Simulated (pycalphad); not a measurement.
## Effect of Cu content in Mg-Si-Cu

Computed with pycalphad from the COST 507 light-alloy database (1999), at 1 atm. The database dates from 1999; later assessments differ in places, in temperatures and in the compounds included. Amounts are mole fractions of atoms.

| alloy | liquidus (°C) | first solid | solidus (°C) | phases at 227 °C |
|---|---|---|---|---|
| Mg-17.02Si-3.155Cu (wt.%) | 960 | MG2SI | 478 | HCP_A3 0.50, MG2SI 0.46, CUMG2 0.04 |
| Mg-16.08Si-11.94Cu (wt.%) | 940 | MG2SI | 478 | MG2SI 0.46, HCP_A3 0.39, CUMG2 0.15 |
| Mg-15.5Si-17.29Cu (wt.%) | 926 | MG2SI | 478 | MG2SI 0.46, HCP_A3 0.31, CUMG2 0.23 |
| Mg-14.97Si-22.25Cu (wt.%) | 911 | MG2SI | 478 | MG2SI 0.46, CUMG2 0.30, HCP_A3 0.24 |

Database names, with the compositions (at.%) that they take in these runs: MG2SI: Mg 67 Si 33; CUMG2: Mg 67 Cu 33. HCP_A3 is hcp.
